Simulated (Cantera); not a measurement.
Feed: 1 mol SiC, 0.56 mol O2, 400 mol H2, 0.015 mol H2O.

These are equilibrium values from Cantera (NASA tables, ideal gas, pure condensed phases), not measurements of a reactor. Candidate condensed phases: C, C6H6, C7H8, C8H18, H2O, Si, SiC, SiO2; 123 gas species. Mutual solubility and eutectic melting of coexisting phases are not modelled. The tables hold silica as quartz up to 1696 K and as liquid above; real silica turns to tridymite and cristobalite and melts near 1996 K. Gases not in the tables: Si(OH)4. Rates play no part.

Stable condensed phases, one row left out:

```
T in K \ P in Pa
            0.10    0.75     5.6      42     320    2400   18000  130000 1000000
   1723        A       A       B       B       B       B       B       B       C
   1673        A       A       B       B       B       B       B       B       C
   1623        A       B       B       B       B       B       B       C       C
   1573        A       B       B       B       B       B       B       C       C
   1523        B       B       B       B       B       B       B       C       C
   1473        B       B       B       B       B       B       C       C       C
   1423        B       B       B       B       B       B       C       C       C
   1373        B       B       B       B       B       C       C       C       C
   1273        B       B       B       B       C       C       C       C       C
   1223        B       B       B       C       C       C       C       C       C
   1173        B       B       C       C       C       C       C       C       C
```

A: gas only; B: SiC; C: SiC + SiO2.

### Question
Give the row for 1323 K.

### Answer
0.10: SiC; 0.75: SiC; 5.6: SiC; 42: SiC; 320: SiC + SiO2; 2400: SiC + SiO2; 18000: SiC + SiO2; 130000: SiC + SiO2; 1000000: SiC + SiO2.
